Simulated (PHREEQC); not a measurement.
Part of a PHREEQC output (ion-association model, wateq4f.dat) (species under 1e-09 mol/kgw left out):

```
Initial solution 1.

-----------------------------Solution composition------------------------------

	Elements           Molality       Moles

	Cl                1.600e-03   1.600e-03
	F                 1.402e-01   1.402e-01
	N(-3)             1.000e-04   1.000e-04
	Na                1.600e-03   1.600e-03

----------------------------Description of solution----------------------------

                                       pH  =   2.046      Charge balance
                                       pe  =   4.000
                        Activity of water  =   0.998
                 Ionic strength (mol/kgw)  =   1.158e-02
                       Mass of water (kg)  =   1.000e+00
                 Total alkalinity (eq/kg)  =  -1.401e-01
                       Temperature (°C)  =  20.00
                  Electrical balance (eq)  =  -2.888e-14
 Percent error, 100*(Cat-|An|)/(Cat+|An|)  =  -0.00
                               Iterations  =   9
                                  Total H  = 1.111529e+02
                                  Total O  = 5.550622e+01

----------------------------Distribution of species----------------------------

                                               Log       Log       Log    mole V
   Species          Molality    Activity  Molality  Activity     Gamma  cm³/mol

   H+              9.889e-03   8.992e-03    -2.005    -2.046    -0.041      0.00
   H2O             5.551e+01   9.978e-01     1.744    -0.001     0.000     18.05
Cl            1.600e-03
   Cl-             1.600e-03   1.432e-03    -2.796    -2.844    -0.048     (0)
F             1.402e-01
   HF              8.390e-02   8.412e-02    -1.076    -1.075     0.001     (0)
   H2F2            2.198e-02   2.204e-02    -1.658    -1.657     0.001     (0)
   F-              7.624e-03   6.819e-03    -2.118    -2.166    -0.048     (0)
   HF2-            2.360e-03   2.111e-03    -2.627    -2.676    -0.048     (0)
   NaF             5.602e-06   5.617e-06    -5.252    -5.251     0.001     (0)
N(-3)         1.000e-04
   NH4+            1.000e-04   8.966e-05    -4.000    -4.047    -0.047     (0)
Na            1.600e-03
   Na+             1.594e-03   1.431e-03    -2.797    -2.844    -0.047     (0)
   NaF             5.602e-06   5.617e-06    -5.252    -5.251     0.001     (0)

------------------------------Saturation indices-------------------------------

  Phase               SI** log IAP   log K(293 K,   1 atm)

  H2(g)           -12.09    -15.22   -3.13  H2
  H2O(g)           -1.64     -0.00    1.64  H2O
  Halite           -7.26     -5.69    1.57  NaCl
  NH3(g)          -13.27    -11.40    1.87  NH3
  O2(g)           -60.73    -63.58   -2.85  O2

**For a gas, SI = log10(fugacity). Fugacity = pressure * phi / 1 atm.
  For ideal gases, phi = 1.
```

What share of the F does its main species hold, and what mean charge does dissolved F carry?

HF holds 60 % of the F; over all its species the charge per F is -0.07.

This is a speciation only: nothing precipitates in the calculation. wateq4f.dat counts part of the HF as a dimer, H2F2, which phreeqc.dat doesn't know; its constant is uncertain. Rows of some solids may be left out of the saturation table. The pe isn't typed and stays at its default of 4, so the indices of metals, sulfur and redox gases mean little.
